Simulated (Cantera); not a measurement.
Cantera run:

```python
import numpy as np
import cantera as ct

gas_names = """
    C CN CO CO2 C2 CCN CNC C2N2 C2O C3 C3O2 C4 C4N2 C5 N NCO NO NO2 NO3 N2 N2O O O2 O3 Si SiC SiC2 SiN
    SiO SiO2 Si2 Si2C Si2N Si3
""".split()
cond_names = """
    C(gr) Si(cr) Si(L) SiC(b) SiO2(Lqz) SiO2(hqz) SiO2(L) Si2N2O(s) Si3N4(a)
""".split()


# ... load() reads the species with a 1 bar reference pressure and builds the phases ...
atoms = {
    'SiC': {'Si': 1, 'C': 1},
    'CO2': {'C': 1, 'O': 2},
    'N2': {'N': 2},
}
top_T = {'C(gr)': 4500, 'SiC(b)': 3050, 'Si2N2O(s)': 2100, 'Si3N4(a)': 2400}  # K; cautious upper limits of use, not melting points


# ... equilibrate(T, P, feed) seeds the gas with the atoms and calls Mixture.equilibrate('TP', solver="vcs", rtol=1e-11, max_steps=5000) ...
results = []
feed = {'SiC': 1, 'CO2': 0.073, 'N2': 10}  # mol
P = 0.56  # Pa
for T in [1350, 1450, 1550, 1650, 1750, 1850, 1950]:
    mix = equilibrate(T, P, feed)
    results.append((T, P, feed, dict(zip(mix.species_names, mix.species_moles))))

top = {s: max(r[3][s] / sum(r[3][g] for g in gas_names) for r in results) for s in gas_names}
cols = sorted((s for s in top if top[s] > 1e-05), key=lambda s: -top[s])[:8]
seen = [c for c in cond_names if any(r[3].get(c, 0) > 1e-12 for r in results)]
print("log10 of partial pressures in bar; condensed amounts in mol")
print(f"{'T/K':>10s}" + "".join(f"{s[:9]:>10s}" for s in cols + seen))
for T, P, feed, n in results:
    ng = sum(n[g] for g in gas_names)
    print(f"{T:10.4g}" + "".join(f"{np.log10(max(n[s] / ng * P / 1e5, 1e-99)):10.3f}" for s in cols)
          + "".join(f"{n.get(c, 0):10.4g}" for c in seen))
```

Output:

```
log10 of partial pressures in bar; condensed amounts in mol
       T/K        N2        Si        CO       SiO      SiC2      Si2C        CN       SiN     C(gr)    SiC(b)
      1350    -5.258   -10.853    -7.219    -7.696   -16.767   -14.244   -15.629   -13.065         0    0.9635
      1450    -5.258    -9.577    -7.218    -7.699   -14.848   -12.571   -14.355   -12.001         0    0.9633
      1550    -5.258    -8.487    -7.207    -7.733   -13.159   -11.139   -13.226   -11.097         0    0.9605
      1650    -5.260    -7.682    -7.151    -8.018   -11.527   -10.036   -12.085   -10.455         0    0.9443
      1750    -5.261    -7.414    -7.101    -9.161    -9.640    -9.507   -10.631   -10.333         0    0.9268
      1850    -5.274    -6.712    -7.112    -9.307    -8.425    -8.574    -9.805    -9.765    0.2916    0.6169
      1950    -5.299    -6.321    -7.136    -9.573    -7.808    -8.332    -9.188    -9.502    0.8551         0
```

Equilibrium computed with Cantera from the NASA thermochemical tables; the gas is ideal and each condensed phase is pure. The tables' values for SiN are old estimates; treat these amounts as uncertain.
